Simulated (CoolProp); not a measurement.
A single-stage vapour-compression cycle with the fluid: evaporating at 290.15 K (dew point), condensing at 349.15 K (bubble point), superheat 10 K, subcooling 0 K, compressor efficiency 0.65, no pressure losses. The same conditions are run with several fluids, on thermodynamics alone (safety and materials aside).

The numbers come from the reference Helmholtz-energy equation of state of each fluid (isohexane: Lemmon 2006; R1234ze(E): Thol 2016; carbonyl sulfide: Lemmon 2006; the fluoroketone C6F12O (FK-5-1-12): McLinden 2015; R1336mzz(E): Akasaka 2023; propyne: Polt 1992) in CoolProp. The equations of Platzer and Polt are older, rougher fits.

```tsv
fluid	cooling COP	pressure ratio	discharge temperature (K)	refrigerating effect (kJ/kg)	volumetric capacity (kJ/m³)
isohexane	2.42	8.14	356.7	231	162
R1234ze(E)	2.03	4.74	368.4	94.6	1860
carbonyl sulfide	2.17	3.63	425.7	173	4980
the fluoroketone C6F12O (FK-5-1-12)	1.69	8.30	349.1	39.5	146
R1336mzz(E)	2.09	5.96	358.3	81.3	819
propyne	2.42	4.49	397.9	340	2730
```

The compression ends wet for: the fluoroketone C6F12O (FK-5-1-12).
